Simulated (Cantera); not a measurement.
A counterflow diffusion flame at 101000 Pa, nozzles 20 mm apart: fuel side C2H6 = 1 (molar parts) at 373 K, oxidiser side O2 : N2 = 0.25 : 0.75 (molar parts) at 300 K, fuel mass flux 1 times the oxidiser's; mixture-averaged transport, no radiation.

Cantera simulation using GRI-Mech 3.0 (53 species, 325 reactions); the numbers are that mechanism's predictions, not measurements. GRI-Mech 3.0 has no aromatics or soot, which form on the fuel side of real flames. The maximum strain rate includes the flame's own expansion and is several times the mean.

x: mole fraction; the columns are a selection and need not sum to one.

```csv
oxidiser flux (kg/m²/s),max strain (1/s),mean strain (1/s),T max (K),peak x OH,peak x H,peak x NO,peak x CO,peak x C2H2
0.25,189,23.3,2196,0.0103,0.00505,0.000353,0.0801,0.0470
0.34,246,31.7,2174,0.0103,0.00535,0.000329,0.0795,0.0454
0.46,321,42.9,2155,0.0103,0.00566,0.000308,0.0788,0.0440
0.62,418,57.9,2137,0.0103,0.00596,0.000287,0.0781,0.0424
0.83,542,77.5,2120,0.0102,0.00627,0.000266,0.0777,0.0409
1.1,___,103,2104,0.0102,0.00657,0.000246,0.0773,0.0394
1.5,916,140,2083,0.00995,0.00684,0.000219,0.0768,0.0375
2,___,187,2063,0.00972,0.00706,___,0.0766,0.0355
```

Q: What belongs in the gaps?

A: 
- 1.1, max strain (1/s): 696
- 2, max strain (1/s): 1180
- 2, peak x NO: 0.000194
